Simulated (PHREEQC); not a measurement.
PHREEQC input (ion-association model, wateq4f.dat):

```
SOLUTION 1
  temp 8.9
  units mol/kgw
  pH 7 charge
  F 0.02088
  Si 0.00048
  As(5) 1.6e-05
END
```

Output:

```
Initial solution 1.

-----------------------------Solution composition------------------------------

	Elements           Molality       Moles

	As(5)             1.600e-05   1.600e-05
	F                 2.088e-02   2.088e-02
	Si                4.800e-04   4.800e-04

----------------------------Description of solution----------------------------

                                       pH  =   2.402      Charge balance
                                       pe  =   4.000
                        Activity of water  =   1.000
                 Ionic strength (mol/kgw)  =   4.711e-03
                       Mass of water (kg)  =   1.000e+00
                 Total alkalinity (eq/kg)  =  -2.090e-02
                       Temperature (°C)  =   8.90
                  Electrical balance (eq)  =  -5.029e-13
 Percent error, 100*(Cat-|An|)/(Cat+|An|)  =  -0.00
                               Iterations  =  14
                                  Total H  = 1.110314e+02
                                  Total O  = 5.550628e+01

----------------------------Distribution of species----------------------------

                                               Log       Log       Log    mole V
   Species          Molality    Activity  Molality  Activity     Gamma  cm³/mol

   H+              4.231e-03   3.963e-03    -2.374    -2.402    -0.028      0.00
   OH-             7.193e-13   6.688e-13   -12.143   -12.175    -0.032     (0)
   H2O             5.551e+01   9.996e-01     1.744    -0.000     0.000     18.02
As(5)         1.600e-05
   H2AsO4-         9.848e-06   9.165e-06    -5.007    -5.038    -0.031     (0)
   H3AsO4          6.152e-06   6.159e-06    -5.211    -5.211     0.000     (0)
   HAsO4-2         1.981e-10   1.486e-10    -9.703    -9.828    -0.125     (0)
   AsO4-3          1.054e-19   5.519e-20   -18.977   -19.258    -0.281     (0)
F             2.088e-02
   HF              1.305e-02   1.306e-02    -1.884    -1.884     0.000     (0)
   F-              3.127e-03   2.907e-03    -2.505    -2.536    -0.032     (0)
   H2F2            7.773e-04   7.782e-04    -3.109    -3.109     0.000     (0)
   SiF6-2          4.800e-04   3.618e-04    -3.319    -3.441    -0.123     (0)
   HF2-            1.338e-04   1.244e-04    -3.874    -3.905    -0.032     (0)
H(0)          2.631e-16
   H2              1.316e-16   1.317e-16   -15.881   -15.880     0.000     (0)
O(0)          0.000e+00
   O2              0.000e+00   0.000e+00   -66.113   -66.112     0.000     (0)
Si            4.800e-04
   SiF6-2          4.800e-04   3.618e-04    -3.319    -3.441    -0.123     (0)
   H4SiO4          3.341e-10   3.345e-10    -9.476    -9.476     0.000     (0)
   H3SiO4-         7.167e-18   6.669e-18   -17.145   -17.176    -0.031     (0)
   H2SiO4-2        4.775e-29   3.608e-29   -28.321   -28.443    -0.122     (0)

------------------------------Saturation indices-------------------------------

  Phase               SI** log IAP   log K(282 K,   1 atm)

  As2O5(cr)       -18.96    -10.42    8.54  As2O5
  Chalcedony       -5.73     -9.48   -3.75  SiO2
  Cristobalite     -5.66     -9.48   -3.82  SiO2
  H2(g)           -12.80    -15.88   -3.08  H2
  H2O(g)           -1.95     -0.00    1.95  H2O
  O2(g)           -63.36    -66.11   -2.75  O2
  Quartz           -5.24     -9.48   -4.23  SiO2
  Silicagel        -6.27     -9.48   -3.20  SiO2
  SiO2(a)          -6.62     -9.48   -2.85  SiO2

**For a gas, SI = log10(fugacity). Fugacity = pressure * phi / 1 atm.
  For ideal gases, phi = 1.
```

This is a speciation only: nothing precipitates in the calculation. wateq4f.dat counts part of the HF as a dimer, H2F2, which phreeqc.dat doesn't know; its constant is uncertain. Constants without temperature data keep their 25 °C values here. SiF6-2 is the database's only silicon fluoride. Rows of some solids may be left out of the saturation table. The pe isn't typed and stays at its default of 4, so the indices of metals, sulfur and redox gases mean little. Solids whose constants lack an enthalpy keep their 25 °C log K in the table.
